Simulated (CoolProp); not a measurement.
1000 sccm (0 °C, 1 atm) of nitrogen bubbles through liquid isopentane at 278.8 K and leaves saturated at a total pressure of 0.15 MPa (ideal gas phase). Each further row changes one setting.

The numbers come from the reference Helmholtz-energy equation of state, Lemmon 2006 in CoolProp. It is a short technical equation, of lower accuracy than the large ones.

```tsv
case	vapour pressure (kPa)	mole fraction of vapour	delivery (mg/min)	delivery (sccm)	change of delivery for a bath 1 K warmer (%)
as stated	43.9	?	1330	?	6.0
bath temperature 283.8 K	53.7	0.358	1790	?	6.4
total pressure 0.3 MPa	43.9	0.146	551	171	4.9
```

Task: Complete the blanks.

Result: 
- as stated, mole fraction of vapour: 0.292
- as stated, delivery (sccm): 413
- bath temperature 283.8 K, delivery (sccm): 557
